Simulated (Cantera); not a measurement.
What does this Cantera script print?

```python
import numpy as np
import cantera as ct

gas = ct.Solution("gri30.yaml")
gas.TPX = 1375, 1400000, {'C2H4': 0.0046, 'O2': 0.026, 'N2': 1}
reactor = ct.IdealGasConstPressureReactor(gas, energy="off", clone=False)
net = ct.ReactorNet([reactor])
net.rtol, net.atol = 1e-08, 1e-18
show = ['C2H4', 'O2', 'CH2O', 'HCO', 'HO2', 'O']
times = np.geomspace(3e-05, 8, 14)

steps = ct.SolutionArray(gas, extra=["t"])
rows = []
print(f"{'t/s':>10s}{'T/K':>9s}{'P/Pa':>11s}" + "".join(f"{s:>11s}" for s in show))
for t in times:
    while net.time < t:
        t_next = net.step()
        steps.append(gas.state, t=t_next)
    rows.append([np.interp(t, steps.t, y) for y in (steps.T, steps.P, *steps(*show).X.T)])
    print(f"{t:10.3e}{rows[-1][0]:9.1f}{rows[-1][1]:11.4g}" + "".join(f"{x:11.3e}" for x in rows[-1][2:]))
rate = np.gradient(steps.T, steps.t)
print("integrator steps:", len(steps.t))
if steps.T.max() > steps.T[0] + 200:
    print(f"time of steepest temperature rise: {steps.t[rate.argmax()]:.4e} s")
gas.TPX = 1375, 1400000, {'C2H4': 0.0046, 'O2': 0.026, 'N2': 1}
gas.equilibrate("TP")
print(f"equilibrium (TP): T = {gas.T:.1f} K  " + "  ".join(f"{s} {gas[s].X[0]:.3e}" for s in show))
```

Result:

```
       t/s      T/K       P/Pa       C2H4         O2       CH2O        HCO        HO2          O
 3.000e-05   1375.0    1.4e+06  4.461e-03  2.523e-02  3.033e-07  3.872e-09  1.165e-06  5.400e-08
 7.843e-05   1375.0    1.4e+06  7.298e-04  1.897e-02  9.818e-05  6.068e-07  6.281e-05  1.722e-05
 2.051e-04   1375.0    1.4e+06  3.251e-06  1.537e-02  4.439e-06  1.287e-08  2.214e-05  2.742e-05
 5.361e-04   1375.0    1.4e+06  3.896e-11  1.422e-02  2.432e-08  3.859e-10  1.243e-05  1.796e-05
 1.402e-03   1375.0    1.4e+06  1.744e-18  1.308e-02  6.023e-12  8.683e-11  8.122e-06  9.258e-06
 3.665e-03   1375.0    1.4e+06  2.748e-22  1.220e-02  1.583e-13  6.343e-12  3.336e-06  2.823e-06
 9.581e-03   1375.0    1.4e+06  2.108e-24  1.188e-02  9.675e-16  7.933e-14  5.434e-07  4.908e-07
 2.505e-02   1375.0    1.4e+06  2.227e-26  1.184e-02  1.387e-17  1.568e-16  3.460e-08  7.972e-08
 6.549e-02   1375.0    1.4e+06  6.851e-28  1.184e-02  2.022e-18  3.522e-19  5.980e-09  2.474e-08
 1.712e-01   1375.0    1.4e+06  4.118e-28  1.184e-02  1.618e-18  4.156e-20  4.914e-09  1.869e-08
 4.477e-01   1375.0    1.4e+06  3.795e-28  1.184e-02  1.592e-18  4.119e-20  4.906e-09  1.863e-08
 1.170e+00   1375.0    1.4e+06  3.091e-28  1.184e-02  1.530e-18  4.119e-20  4.906e-09  1.863e-08
 3.060e+00   1375.0    1.4e+06  1.808e-28  1.184e-02  1.381e-18  4.117e-20  4.906e-09  1.863e-08
 8.000e+00   1375.0    1.4e+06  4.444e-29  1.184e-02  1.056e-18  4.114e-20  4.906e-09  1.863e-08
integrator steps: 1940
equilibrium (TP): T = 1375.0 K  C2H4 5.759e-52  O2 1.175e-02  CH2O 6.060e-22  HCO 4.127e-20  HO2 4.880e-09  O 1.856e-08
```

Computed with Cantera and GRI-Mech 3.0 (53 species, 325 reactions). GRI-Mech 3.0 was tuned for natural gas; its chemistry of ethylene as a main component is partial and can be far from experiment. The pressure lies above the range GRI-Mech 3.0 was tuned for (to about 10 atm).
